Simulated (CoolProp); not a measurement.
A simple Rankine cycle with CF3OCH3 (HFE-143m): condensing at 289.15 K, boiler at 1.32 MPa, turbine inlet 344.7 K, turbine efficiency 0.8, pump efficiency 0.7, no recuperator. Each further row changes one setting.

The numbers come from the reference Helmholtz-energy equation of state, Akasaka 2012 in CoolProp.

| case | thermal efficiency (%) | net work (kJ/kg) | heat in (kJ/kg) | turbine exit temperature (K) | volume ratio over the turbine |
|---|---|---|---|---|---|
| as stated | 8.4 | 19.0 | 226 | 309.8 | 3.13 |
| turbine inlet 364.7 K | 8.4 | 21.1 | 250 | 331.2 | 3.05 |
| condensing temperature 281.15 K | 9.9 | 23.6 | 237 | 302.9 | 4.03 |
| boiler pressure 0.924 MPa | 6.0 | 14.0 | 234 | 322.7 | 2.12 |
| turbine efficiency 0.7 | 7.3 | 16.5 | 226 | 312.2 | 3.16 |
